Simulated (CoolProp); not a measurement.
The fluid at 298.15 K and 3.21 MPa flows at 2.3 m/s in a round tube of 20 mm bore and 15 µm roughness, fully developed (64/Re and Nu = 3.66 if laminar; Colebrook and Gnielinski if turbulent). The same conditions are run with several fluids, on thermodynamics alone (safety and materials aside).

Values from CoolProp's reference Helmholtz-energy equation of state of each fluid (n-dodecane: Lemmon 2004; R236EA: Rui 2013; n-octane: Beckmüller 2019; R125: Lemmon 2005; n-heptane: Span 2003).

Question: Rank n-dodecane, R236EA, n-octane, R125, n-heptane by Reynolds number, highest first.

Answer: R125 (370000), R236EA (163000), n-heptane (77800), n-octane (61000), n-dodecane (24400)

```csv
fluid,Darcy friction factor,pressure drop (Pa/m),heat-transfer coefficient (W/(m² K)),mass flow (kg/h)
n-dodecane,0.0264,2610,1960,1950
R236EA,0.0203,3860,4130,3740
n-octane,0.0226,2100,3010,1820
R125,0.0193,3100,5140,3160
n-heptane,0.0219,1980,3350,1780
```

Transport values come from each fluid's own correlations; those of R236EA are estimates that may be off by 10 % or more.
